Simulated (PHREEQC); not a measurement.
**Geothermal or formation water (model solution)**

Synthetic water in mg/kgw, 15 °C, pH 6.68:

| constituent | mg/kgw |
|---|---|
| Na | 3940 |
| K | 10.2 |
| Ca | 1290 |
| Mg | 620 |
| Cl | 9050 |
| S(6) as SO4 | 1640 |
| Alkalinity as HCO3 | 0.568 |
| Li | 26.4 |

Cl is adjusted to close the charge balance.
Valence states are taken as typed.

Computed with PHREEQC (Pitzer model, pitzer.dat).

Give the saturation index SI = log(IAP/K) of Hexahydrite (MgSO4:6H2O), Thenardite (Na2SO4), before anything precipitates. Which could form?

Hexahydrite -3.28; Thenardite -4.21. All of them are undersaturated. (pH 6.68.)
